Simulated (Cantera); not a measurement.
Source: NASA polynomial tables (part measured, part estimated), evaluated in Cantera. Values are per mole of reaction as written; species without (g) are pure solids or liquids, kept so even where they would boil at 1 bar.

Q: Between 873 and 1473 K, where is each reaction favourable under standard conditions?
- 3 MgF2 + 2 N(g) → 3 Mg + 2 NF3(g)
- N2(g) + 3 MgF2 → 2 NF3(g) + 3 Mg(g)

A: 
- 3 MgF2 + 2 N(g) → 3 Mg + 2 NF3(g): ΔG° is 2056 kJ at 873 K and 1986 kJ at 1473 K; it stays positive (K < 1). ΔH° is 2155 kJ and ΔS° 115 J/K at 1473 K.
- N2(g) + 3 MgF2 → 2 NF3(g) + 3 Mg(g): ΔG° is 3041 kJ at 873 K and 2718 kJ at 1473 K; it stays positive (K < 1). ΔH° is 3491 kJ and ΔS° 525 J/K at 1473 K.
